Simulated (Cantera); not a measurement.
Cantera with NASA thermochemical tables; ideal gases at 1 bar, condensed phases pure. Values are per mole of reaction as written; species without (g) are pure solids or liquids, kept so even where they would boil at 1 bar. VN, VO: taken at fixed stoichiometry.

2 V2O4 + 2 NH3(g) ⇌ 3 H2O2(g) + 2 VN + 2 VO, with ΔH° = 1239.5 kJ and ΔS° = 263.6 J/K at 300 K.

How far is the shortcut ΔG° ≈ ΔH°(300 K) − T·ΔS°(300 K) from the full temperature-dependent value at 625, 775, 925, 1075, 1225, 1375, 1525 K?


```tsv
T (K)	shortcut (kJ)	full (kJ)	difference (kJ)	difference in log10 K
625	1074.7	1092.3	-17.6	1.48
775	1035.1	1063.4	-28.3	1.91
925	995.6	1035.1	-39.5	2.23
1075	956.1	1007.3	-51.3	2.49
1225	916.5	979.9	-63.3	2.70
1375	877.0	952.7	-75.7	2.88
1525	837.4	925.7	-88.3	3.02
```
The shortcut ignores the heat-capacity change of the reaction.
